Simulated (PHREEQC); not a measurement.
PHREEQC input (ion-association model, phreeqc.dat):

```
SOLUTION 1
  temp 20
  pressure 50
  units mmol/kgw
  pH 7 charge
  F 91.56
  N(-3) 0.78
  Si 12
  Cl 36
  C(4) 1 CO2(g) -3.4
END
```

Output (species under 1e-10 mol/kgw left out):

```
Initial solution 1.

-----------------------------Solution composition------------------------------

	Elements           Molality       Moles

	C(4)              1.430e-05   1.430e-05  Equilibrium with CO2(g)
	Cl                3.600e-02   3.600e-02
	F                 9.156e-02   9.156e-02
	N(-3)             7.800e-04   7.800e-04
	Si                1.200e-02   1.200e-02

----------------------------Description of solution----------------------------

                                       pH  =   1.300      Charge balance
                                       pe  =   4.000
    Specific Conductance (µS/cm,  20°C)  = 17966
                        Density (g/cm³)  =   1.00247
                               Volume (L)  =   1.00097
                        Activity of water  =   0.998
                 Ionic strength (mol/kgw)  =   7.239e-02
                       Mass of water (kg)  =   1.000e+00
                 Total alkalinity (eq/kg)  =  -1.268e-01
                       Total CO2 (mol/kg)  =   1.430e-05
                       Temperature (°C)  =  20.00
                           Pressure (atm)  = 50.00
                  Electrical balance (eq)  =  -2.335e-11
 Percent error, 100*(Cat-|An|)/(Cat+|An|)  =  -0.00
                               Iterations  =  11
                                  Total H  = 1.110943e+02
                                  Total O  = 5.550625e+01

----------------------------Distribution of species----------------------------

                                               Log       Log       Log    mole V
   Species          Molality    Activity  Molality  Activity     Gamma  cm³/mol

   H+              5.961e-02   5.008e-02    -1.225    -1.300    -0.076      0.00
   H2O             5.551e+01   9.978e-01     1.744    -0.001     0.000     18.01
C(4)          1.430e-05
   CO2             1.430e-05   1.454e-05    -4.845    -4.837     0.007     34.17
   HCO3-           1.572e-10   1.272e-10    -9.804    -9.895    -0.092     24.71
Cl            3.600e-02
   Cl-             3.600e-02   2.849e-02    -1.444    -1.545    -0.102     18.15
F             9.156e-02
   HF              1.914e-02   1.946e-02    -1.718    -1.711     0.007     12.37
   SiF6-2          1.200e-02   5.038e-03    -1.921    -2.298    -0.377     42.91
   F-              3.697e-04   2.912e-04    -3.432    -3.536    -0.104     -1.03
   HF2-            2.545e-05   2.040e-05    -4.594    -4.690    -0.096     22.04
N(-3)         7.800e-04
   NH4+            7.800e-04   6.037e-04    -3.108    -3.219    -0.111     18.06
Si            1.200e-02
   SiF6-2          1.200e-02   5.038e-03    -1.921    -2.298    -0.377     42.91
   H4SiO4          6.099e-07   6.202e-07    -6.215    -6.207     0.007     52.61

------------------------------Saturation indices-------------------------------

  Phase               SI** log IAP   log K(293 K,  50 atm)

  Chalcedony       -2.60     -6.21   -3.60  SiO2
  CO2(g)           -3.40     -4.84   -1.44  CO2	 Pressure   0.0 atm, phi 1.000
  H2(g)           -10.64    -13.75   -3.11  H2
  H2O(g)           -1.62     -0.00    1.62  H2O
  NH3(g)          -13.21    -11.32    1.88  NH3
  O2(g)           -63.68    -66.56   -2.88  O2
  Quartz           -2.16     -6.21   -4.05  SiO2
  SiO2(a)          -3.44     -6.21   -2.77  SiO2

**For a gas, SI = log10(fugacity). Fugacity = pressure * phi / 1 atm.
  For ideal gases, phi = 1.
```

This is a speciation only: nothing precipitates in the calculation. Under pressure, the constants of complexes without a molar volume in the database are unreliable. SiF6-2 is the database's only silicon fluoride. Rows of some solids may be left out of the saturation table. The pe isn't typed and stays at its default of 4, so the indices of metals, sulfur and redox gases mean little. The printed conductance leaves out ions that have no diffusion coefficient in the database. Solids without a molar volume get a wrong pressure term in the table.
